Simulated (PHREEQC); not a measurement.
Part of a PHREEQC output (ion-association model, phreeqc.dat) (species under 1e-09 mol/kgw left out):

```
Initial solution 1.

-----------------------------Solution composition------------------------------

	Elements           Molality       Moles

	Cl                1.300e-04   1.300e-04
	Cu(2)             1.000e-04   1.000e-04
	Na                6.000e-06   6.000e-06
	S(6)              1.030e-04   1.030e-04

----------------------------Description of solution----------------------------

                                       pH  =   3.901      Charge balance
                                       pe  =   4.000
    Specific Conductance (µS/cm,  25°C)  = 80
                        Density (g/cm³)  =   0.99706
                               Volume (L)  =   1.00297
                        Activity of water  =   1.000
                 Ionic strength (mol/kgw)  =   5.301e-04
                       Mass of water (kg)  =   1.000e+00
                 Total alkalinity (eq/kg)  =  -1.300e-04
                       Temperature (°C)  =  25.00
                  Electrical balance (eq)  =   1.258e-15
 Percent error, 100*(Cat-|An|)/(Cat+|An|)  =   0.00
                               Iterations  =   9
                                  Total H  = 1.110126e+02
                                  Total O  = 5.550663e+01

----------------------------Distribution of species----------------------------

                                               Log       Log       Log    mole V
   Species          Molality    Activity  Molality  Activity     Gamma  cm³/mol

   H+              1.289e-04   1.257e-04    -3.890    -3.901    -0.011      0.00
   H2O             5.551e+01   1.000e+00     1.744    -0.000     0.000     18.07
Cl            1.300e-04
   Cl-             1.300e-04   1.266e-04    -3.886    -3.898    -0.011     18.07
   CuCl+           3.101e-08   3.021e-08    -7.508    -7.520    -0.011      0.62
Cu(2)         1.000e-04
   Cu+2            9.833e-05   8.866e-05    -4.007    -4.052    -0.045    -26.64
   CuSO4           1.635e-06   1.635e-06    -5.787    -5.787     0.000     13.09
   CuCl+           3.101e-08   3.021e-08    -7.508    -7.520    -0.011      0.62
   CuOH+           7.244e-09   7.056e-09    -8.140    -8.151    -0.011     (0)
Na            6.000e-06
   Na+             5.997e-06   5.843e-06    -5.222    -5.233    -0.011     -1.49
   NaSO4-          2.714e-09   2.644e-09    -8.566    -8.578    -0.011     13.66
S(6)          1.030e-04
   SO4-2           1.002e-04   9.031e-05    -3.999    -4.044    -0.045     14.48
   CuSO4           1.635e-06   1.635e-06    -5.787    -5.787     0.000     13.09
   HSO4-           1.133e-06   1.103e-06    -5.946    -5.957    -0.011     40.27
   NaSO4-          2.714e-09   2.644e-09    -8.566    -8.578    -0.011     13.66

------------------------------Saturation indices-------------------------------

  Phase               SI** log IAP   log K(298 K,   1 atm)

  H2(g)           -15.85    -18.95   -3.10  H2
  H2O(g)           -1.50     -0.00    1.50  H2O
  Halite          -10.70     -9.13    1.57  NaCl
  O2(g)           -51.58    -54.48   -2.89  O2

**For a gas, SI = log10(fugacity). Fugacity = pressure * phi / 1 atm.
  For ideal gases, phi = 1.
```

Question: What share of the Cu does its main species hold, and what mean charge does dissolved Cu carry?

Answer: Cu+2 holds 98 % of the Cu; over all its species the charge per Cu is 1.97.

This is a speciation only: nothing precipitates in the calculation. Rows of some solids may be left out of the saturation table. The pe isn't typed and stays at its default of 4, so the indices of metals, sulfur and redox gases mean little.
